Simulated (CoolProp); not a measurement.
The fluid at 293.15 K and 0.226 MPa flows at 0.2 m/s in a round tube of 100 mm bore and 15 µm roughness, fully developed (64/Re and Nu = 3.66 if laminar; Colebrook and Gnielinski if turbulent). The same conditions are run with several fluids, on thermodynamics alone (safety and materials aside).

Computed with CoolProp (reference Helmholtz-energy equation of state of each fluid (isopentane: Lemmon 2006; n-octane: Beckmüller 2019; ethylbenzene: Zhou 2012; R245fa: Akasaka 2015; ethanol: Schroeder 2014)).

```tsv
fluid	Reynolds number	Darcy friction factor	pressure drop (Pa/m)	heat-transfer coefficient (W/(m² K))	mass flow (kg/h)
isopentane	61200	0.0206	2.55	[?]	3510
n-octane	25800	0.0247	3.47	266	3970
ethylbenzene	[?]	0.0245	4.25	271	4900
R245fa	64500	0.0204	5.51	[?]	7650
ethanol	13200	0.0290	4.58	[?]	4460
```

What belongs in the gaps?


- isopentane, heat-transfer coefficient (W/(m² K)): 338
- ethylbenzene, Reynolds number: 26700
- R245fa, heat-transfer coefficient (W/(m² K)): 362
- ethanol, heat-transfer coefficient (W/(m² K)): 236

Transport values come from each fluid's own correlations; those of isopentane, ethylbenzene, R245fa are estimates that may be off by 10 % or more.
